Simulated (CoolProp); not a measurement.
A single-stage vapour-compression cycle with CF3OCH3 (HFE-143m): evaporating at 288.15 K (dew point), condensing at 349.15 K (bubble point), superheat 0 K, subcooling 2 K, compressor efficiency 0.75, no pressure losses. Each further row changes one setting.

Computed with CoolProp (reference Helmholtz-energy equation of state, Akasaka 2012).

```
case                              cooling COP  pressure ratio  discharge temperature (K)  refrigerating effect (kJ/kg)  volumetric capacity (kJ/m³)
--------------------------------  -----------  --------------  -------------------------  ----------------------------  ---------------------------
as stated                                2.19            4.81                      357.6                          93.3                         1890
evaporating temperature 293.15 K         2.51            4.12                      356.8                          96.4                         2280
condensing temperature 344.15 K          2.56            4.32                      352.0                           102                         2070
subcooling 7 K                           2.40            4.81                      357.6                           102                         2080
superheat 10 K                           2.27            4.81                      366.9                           104                         1990
compressor efficiency 0.65               1.89            4.81                      362.1                          93.3                         1890
```
